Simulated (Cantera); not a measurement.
An isothermal, constant-pressure homogeneous reactor starts with C₂H₆ : O₂ : N₂ = 0.029 : 0.013 : 1 (molar parts), at 1498 K and 5.00 bar. Integrator tolerance rtol = 1e-08.

Cantera simulation using GRI-Mech 3.0 (53 species, 325 reactions); the numbers are that mechanism's predictions, not measurements. GRI-Mech 3.0 stops at C3 and has no aromatics, soot or wall deposition, so with more carbon than oxygen in the feed, carbon stays in small species such as C2H2 where larger ones or solid carbon would form.

Q: What does this change do: temperature 1498 to 1600 K?

A: 
```csv
quantity,before,after
x(C₂H₆) at 100 s,2.03e-6 (gas-phase equilibrium 4.70e-7),5.30e-7 (gas-phase equilibrium 9.55e-8)
x(O₂) at 100 s,<1e-12 (gas-phase equilibrium <1e-12),<1e-12 (gas-phase equilibrium <1e-12)
x(HCO) at 100 s,3.41e-10 (gas-phase equilibrium 3.59e-10),7.76e-10 (gas-phase equilibrium 7.90e-10)
x(OH) at 100 s,1.79e-10 (gas-phase equilibrium <1e-12),<1e-12 (gas-phase equilibrium <1e-12)
x(CO) at 100 s,0.0233 (gas-phase equilibrium 0.0234),0.0234 (gas-phase equilibrium 0.0234)
x(NO) at 100 s,<1e-12 (gas-phase equilibrium <1e-12),<1e-12 (gas-phase equilibrium <1e-12)
x(CH₄) at 100 s,0.00574 (gas-phase equilibrium 0.00288),0.00254 (gas-phase equilibrium 0.00110)
```

Q: What does this change do: pressure from 5.00 bar to 1.00 bar?

A: 
```tsv
quantity	before	after
x(C₂H₆) at 100 s	2.03e-6 (gas-phase equilibrium 4.70e-7)	1.50e-7 (gas-phase equilibrium 2.45e-8)
x(O₂) at 100 s	<1e-12 (gas-phase equilibrium <1e-12)	<1e-12 (gas-phase equilibrium <1e-12)
x(HCO) at 100 s	3.41e-10 (gas-phase equilibrium 3.59e-10)	1.51e-10 (gas-phase equilibrium 1.65e-10)
x(OH) at 100 s	1.79e-10 (gas-phase equilibrium <1e-12)	2.16e-9 (gas-phase equilibrium <1e-12)
x(CO) at 100 s	0.0233 (gas-phase equilibrium 0.0234)	0.0220 (gas-phase equilibrium 0.0234)
x(NO) at 100 s	<1e-12 (gas-phase equilibrium <1e-12)	3.28e-11 (gas-phase equilibrium <1e-12)
x(CH₄) at 100 s	0.00574 (gas-phase equilibrium 0.00288)	0.00169 (gas-phase equilibrium 0.000675)
```
